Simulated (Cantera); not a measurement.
Feed: 1 mol C2H4, 0.6 mol O2, 21 mol N2, equilibrated at 1.10 bar.

Equilibrium computed with Cantera from the NASA thermochemical tables; the gas is ideal and each condensed phase is pure. Candidate condensed phases: C, C6H6, C7H8, C8H18, H2O; 136 gas species. Rates play no part. All values below are at 1750 K.

Base state: N2 0.867, H2 0.0819, CO 0.0496, HCN 0.00127, H 6.35e-5, HNC 4.31e-5 (mole fractions); condensed: C(graphite).

What changes in the equilibrium state with this change: O2 from 0.6 to 0.051 mol?


| species | before | after |
|---|---|---|
| N2 | 0.867 | 0.908 |
| H2 | 0.0819 | 0.0858 |
| CO | 0.0496 | 0.00441 |
| HCN | 0.00127 | 0.00133 |
| HNC | 4.31e-5 | 4.51e-5 |
| C(graphite), mol | 0.768 | 1.87 |
